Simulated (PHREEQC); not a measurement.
Consider water at 38 °C with 0.00235 mol CaCl2, 0.00024 mol Na2SO4 and 0.0022 mol KCl per kg of water. Closed to the air; pH follows from the charge balance.

Equilibrium calculation in PHREEQC: Pitzer model, pitzer.dat.

**Question.** Give the saturation index SI = log(IAP/K) of Sylvite (KCl), Gypsum (CaSO4:2H2O), before anything precipitates. Which could form?

**Answer.** Sylvite -5.94; Gypsum -2.07. All of them are undersaturated.

At this temperature some constants are extrapolated from 25 °C, and those without enthalpy data are left unchanged.
